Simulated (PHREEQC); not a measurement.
Predominance of Mn at 25 °C: total Mn 4e-06 mol/kgw, in an inert sodium salt; pH is set by adding NaOH or an inert acid, and the ionic strength runs from 0.0010 to 0.53 mol/kgw over the map. No CO2 enters from the air. The second axis is log10 of total C(4) in mol/kgw; Mn is present as Mn(2), closed to oxygen. Solids allowed: Rhodochrosite, Pyrochroite. Others were left out.  Each point names the form that holds most of the Mn.

All values are PHREEQC results (ion-association model, wateq4f.dat), not measurements.

```
log total C(4) | pH from 1 to 13 in steps of 1
    -1 | 1 1 1 1 1 4 4 3 3 3 3 3 2
  -1.5 | 1 1 1 1 1 1 1 3 3 3 3 3 2
    -2 | 1 1 1 1 1 1 1 3 3 3 3 2 2
  -2.5 | 1 1 1 1 1 1 1 3 3 3 3 2 2
    -3 | 1 1 1 1 1 1 1 1 3 3 3 2 2
  -3.5 | 1 1 1 1 1 1 1 1 3 3 3 2 2
    -4 | 1 1 1 1 1 1 1 1 1 3 3 2 2
  -4.5 | 1 1 1 1 1 1 1 1 1 3 2 2 2
    -5 | 1 1 1 1 1 1 1 1 1 1 2 2 2
  -5.5 | 1 1 1 1 1 1 1 1 1 1 2 2 2
    -6 | 1 1 1 1 1 1 1 1 1 1 2 2 2
  -6.5 | 1 1 1 1 1 1 1 1 1 1 2 2 2
    -7 | 1 1 1 1 1 1 1 1 1 1 2 2 2
```

Key: 1 = Mn+2, 2 = Pyrochroite (solid), 3 = Rhodochrosite (solid), 4 = MnHCO3+.

Phases and species missing from the database can't appear, and slow reactions may keep a real system off this map.
